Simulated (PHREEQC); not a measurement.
Make-up at 52 °C: 3 mmol/kgw MgCl2, 0.011 mmol/kgw CO2 and 44 mmol/kgw MgSO4. Closed to the air; pH follows from the charge balance.

Computed with PHREEQC (ion-association model, wateq4f.dat).

| quantity | before | after |
|---|---|---|
| pH | 5.84 | 6.40 |
| ionic strength (mol/kgw) | 0.0812 | 0.0812 |
| Mg+2 (mol/kgw) | 0.0210 | 0.0210 |
| MgOH+ (mol/kgw) | 2.54e-7 | 9.25e-7 |
| SI of Brucite (Mg(OH)2) | -5.57 | -4.45 |

Name the change that produced these shifts.
A. MgSO4 from 0.044 to 0.44 mol/kgw
B. CO2 left out
C. temperature from 52 to 90 °C
D. diluted 5-fold with water
E. MgSO4 left out

B, CO2 left out

No solid was allowed to form. Away from 25 °C the constants follow the database's enthalpies or fits; those with neither stay at their 25 °C values.
